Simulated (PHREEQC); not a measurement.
Ca(OH)2 is added in steps, without added water, to 1 kg of water holding 11 mmol/kgw Na2SO4, 5.3 mmol/kgw CaCl2 and 1.3 mmol/kgw MgCl2, at 25 °C. CO2 from the air is kept out. The run lets Bischofite, Bloedite, Brucite, Epsomite, Glauberite, Gypsum, Anhydrite, Halite, Hexahydrite, Kieserite, Mirabilite, Portlandite, Thenardite, MgCl2_4H2O precipitate or redissolve, and no other solid.

Base run: PHREEQC, Pitzer model, pitzer.dat. Each further column changes one thing. The table gives pH.

```csv
Ca(OH)2 added (mol),base,diluted 5-fold with water,CaCl2 left out,no solid may form
0,7.04,7.02,7.07,7.04
0.000225,10.22,10.50,10.22,10.51
0.000375,10.25,10.62,10.25,10.73
0.0006,10.30,10.83,10.30,10.94
0.000825,10.36,11.01,10.36,11.07
0.000975,10.41,11.10,10.42,11.15
0.0012,10.51,11.21,10.52,11.24
```

 In at least one series the solution becomes supersaturated in solids that the run did not let form, among them Brucite.
